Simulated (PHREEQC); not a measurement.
PHREEQC input (ion-association model, phreeqc.dat):

```
SOLUTION 1
  temp 29
  units mol/kgw
  pH 7 charge
  Cl 0.348
  Li 0.26
  Mn(2) 0.044
END
```

Output (species under 1e-10 mol/kgw left out):

```
Initial solution 1.

-----------------------------Solution composition------------------------------

	Elements           Molality       Moles

	Cl                3.480e-01   3.480e-01
	Li                2.600e-01   2.600e-01
	Mn(2)             4.400e-02   4.400e-02

----------------------------Description of solution----------------------------

                                       pH  =   6.227      Charge balance
                                       pe  =   4.000
    Specific Conductance (µS/cm,  29°C)  = 30689
                        Density (g/cm³)  =   1.00690
                               Volume (L)  =   1.00959
                        Activity of water  =   0.989
                 Ionic strength (mol/kgw)  =   3.670e-01
                       Mass of water (kg)  =   1.000e+00
                 Total alkalinity (eq/kg)  =  -3.557e-17
                       Temperature (°C)  =  29.00
                  Electrical balance (eq)  =   1.538e-13
 Percent error, 100*(Cat-|An|)/(Cat+|An|)  =   0.00
                               Iterations  =   4
                                  Total H  = 1.110124e+02
                                  Total O  = 5.550622e+01

----------------------------Distribution of species----------------------------

                                               Log       Log       Log    mole V
   Species          Molality    Activity  Molality  Activity     Gamma  cm³/mol

   H+              7.668e-07   5.934e-07    -6.115    -6.227    -0.111      0.00
   OH-             3.469e-08   2.275e-08    -7.460    -7.643    -0.183     -3.01
   H2O             5.551e+01   9.891e-01     1.744    -0.005     0.000     18.09
Cl            3.480e-01
   Cl-             3.351e-01   2.243e-01    -0.475    -0.649    -0.174     18.71
   MnCl+           1.132e-02   7.907e-03    -1.946    -2.102    -0.156     -1.93
   MnCl2           7.115e-04   7.742e-04    -3.148    -3.111     0.037     81.25
   MnCl3-          6.847e-05   4.783e-05    -4.164    -4.320    -0.156     44.73
Li            2.600e-01
   Li+             2.600e-01   1.876e-01    -0.585    -0.727    -0.142     -0.98
Mn(2)         4.400e-02
   Mn+2            3.190e-02   8.653e-03    -1.496    -2.063    -0.567    -16.90
   MnCl+           1.132e-02   7.907e-03    -1.946    -2.102    -0.156     -1.93
   MnCl2           7.115e-04   7.742e-04    -3.148    -3.111     0.037     81.25
   MnCl3-          6.847e-05   4.783e-05    -4.164    -4.320    -0.156     44.73
   MnOH+           7.321e-07   5.114e-07    -6.135    -6.291    -0.156     (0)

------------------------------Saturation indices-------------------------------

  Phase               SI** log IAP   log K(302 K,   1 atm)

  H2(g)           -20.51    -23.62   -3.11  H2
  H2O(g)           -1.41     -0.00    1.40  H2O
  Hausmannite      -8.45     51.61   60.05  Mn3O4
  Manganite        -4.73     20.61   25.34  MnOOH
  O2(g)           -40.95    -43.87   -2.92  O2
  Pyrochroite      -4.82     10.38   15.20  Mn(OH)2
  Pyrolusite       -9.92     30.83   40.75  MnO2:H2O

**For a gas, SI = log10(fugacity). Fugacity = pressure * phi / 1 atm.
  For ideal gases, phi = 1.
```

Precipitation was switched off in this run. Rows of some solids may be left out of the saturation table. The pe isn't typed and stays at its default of 4, so the indices of metals, sulfur and redox gases mean little.
